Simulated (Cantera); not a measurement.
# Transport properties of process gases

Gas mixture: H2O : NH3 : CH4 = 0.57 : 0.15 : 0.83 (molar parts), at 3750 Torr, frozen composition.

Cantera's kinetic-theory transport with the Lennard-Jones parameters of GRI-Mech 3.0, ideal gas; thermal conductivity in the multicomponent form. Polar gases are described roughly by these parameters. The composition is frozen, though it would react at the higher temperatures.

```
T (K)  ρ (kg/m³)  cp (J/kg/K)  μ (µPa s)  λ (mW/m/K)     Pr  D (cm²/s) N2  D (cm²/s) CH3  D (cm²/s) CH4
-----  ---------  -----------  ---------  ----------  -----  ------------  -------------  -------------
400         2.54         2256       14.2        46.8  0.686        0.0775         0.0802         0.0802
600         1.69         2727       20.4        80.4  0.691         0.160          0.167          0.173
800         1.27         3171       26.0         118  0.701         0.263          0.276          0.292
1000        1.01         3562       31.2         156  0.711         0.385          0.405          0.435
1200       0.845         3892       36.1         195  0.720         0.524          0.553          0.598
1400       0.724         4165       40.7         233  0.727         0.679          0.717          0.780
```
D: mixture-averaged diffusion coefficient of that species in the mixture.
